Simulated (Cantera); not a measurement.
A perfectly stirred reactor is fed with C₂H₆ : O₂ : N₂ = 1 : 3.18 : 19.7 (molar parts), equivalence ratio 1.1, at 7500 Torr; it is adiabatic with a 500 K inlet, and is followed from long to short residence time, starting on the burning branch (τ in s: 0.063, 0.028, 0.013, 0.0057, 0.0026, 0.0012, 0.00052, 0.00023, 0.0001, 4.7e-05, 2.1e-05, 9.5e-06, 4.3e-06).

Detailed kinetics in Cantera: GRI-Mech 3.0 (53 species, 325 reactions).

Task: What does this change do: pressure from 7500 Torr to 13500 Torr?

Result: 
| quantity | before | after |
|---|---|---|
| blow-out, bracketed by the residence times tried | burning at 0.230 ms, out at 0.100 ms | burning at 0.230 ms, out at 0.100 ms |
| x(C₂H₆) at τ = 63.0 ms | 8.18e-7 | 8.11e-7 |
| x(O₂) at τ = 63.0 ms | 0.000142 | 0.000142 |
| x(CO₂) at τ = 63.0 ms | 0.0626 | 0.0628 |
| x(C₂H₂) at τ = 63.0 ms | 4.31e-5 | 6.62e-5 |
| x(NO₂) at τ = 63.0 ms | 3.15e-9 | 2.06e-9 |
| x(C₂H₆) at τ = 0.520 ms | 3.20e-5 | 3.47e-5 |
| x(O₂) at τ = 0.520 ms | 0.00316 | 0.00304 |
| x(CO₂) at τ = 0.520 ms | 0.0582 | 0.0588 |
| x(C₂H₂) at τ = 0.520 ms | 0.000197 | 0.000356 |
| x(NO₂) at τ = 0.520 ms | 4.29e-8 | 4.69e-8 |
The pressure lies above the range GRI-Mech 3.0 was tuned for (to about 10 atm).

Task: What does this change do: 1.4 parts H2O added?

Result: 
| quantity | before | after |
|---|---|---|
| blow-out, bracketed by the residence times tried | burning at 0.230 ms, out at 0.100 ms | burning at 0.520 ms, out at 0.230 ms |
| x(C₂H₆) at τ = 63.0 ms | 8.18e-7 | 1.53e-6 |
| x(O₂) at τ = 63.0 ms | 0.000142 | 0.000211 |
| x(CO₂) at τ = 63.0 ms | 0.0626 | 0.0617 |
| x(C₂H₂) at τ = 63.0 ms | 4.31e-5 | 0.000113 |
| x(NO₂) at τ = 63.0 ms | 3.15e-9 | 1.80e-9 |
| x(C₂H₆) at τ = 0.520 ms | 3.20e-5 | 7.28e-5 |
| x(O₂) at τ = 0.520 ms | 0.00316 | 0.00547 |
| x(CO₂) at τ = 0.520 ms | 0.0582 | 0.0543 |
| x(C₂H₂) at τ = 0.520 ms | 0.000197 | 0.000533 |
| x(NO₂) at τ = 0.520 ms | 4.29e-8 | 2.40e-8 |
